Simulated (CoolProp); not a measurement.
The fluid at 298.15 K and 0.238 MPa is throttled through a valve to 0.137 MPa with no heat exchange. The same conditions are run with several fluids, on thermodynamics alone (safety and materials aside).

Model: reference Helmholtz-energy equation of state of each fluid (1,2-dichloroethane: Thol 2015; acetone: Lemmon 2006; dodecamethylcyclohexasiloxane (D6): Colonna 2008; p-xylene: Zhou 2012; R11: Jacobsen 1992), in CoolProp.

Rank 1,2-dichloroethane, acetone, dodecamethylcyclohexasiloxane (D6), p-xylene, R11 by final density (kg/m³), highest first.

R11 (1480), 1,2-dichloroethane (1250), dodecamethylcyclohexasiloxane (D6) (969), p-xylene (857), acetone (785)
